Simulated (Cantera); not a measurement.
Source: NASA polynomial tables (part measured, part estimated), evaluated in Cantera. Values are per mole of reaction as written; species without (g) are pure solids or liquids, kept so even where they would boil at 1 bar.

Task: Between 500 and 1250 K, where is each reaction favourable under standard conditions?
- 3 NO(g) + 4 Cr2N → CrO3(g) + 7 CrN
- O(g) + 2 Cr2N → N2O(g) + 4 Cr
- 2 Cr2O3 + N2(g) → 2 Cr2N + 6 O(g)

Result: 
- 3 NO(g) + 4 Cr2N → CrO3(g) + 7 CrN: ΔG° is -705 kJ at 500 K and -446 kJ at 1250 K; it stays negative (K > 1). ΔH° is -884 kJ and ΔS° -350 J/K at 1250 K.
- O(g) + 2 Cr2N → N2O(g) + 4 Cr: ΔG° is 73 kJ at 500 K and 73 kJ at 1250 K; it stays positive (K < 1). ΔH° is 64 kJ and ΔS° -7 J/K at 1250 K.
- 2 Cr2O3 + N2(g) → 2 Cr2N + 6 O(g): ΔG° is 3141 kJ at 500 K and 2571 kJ at 1250 K; it stays positive (K < 1). ΔH° is 3531 kJ and ΔS° 768 J/K at 1250 K.
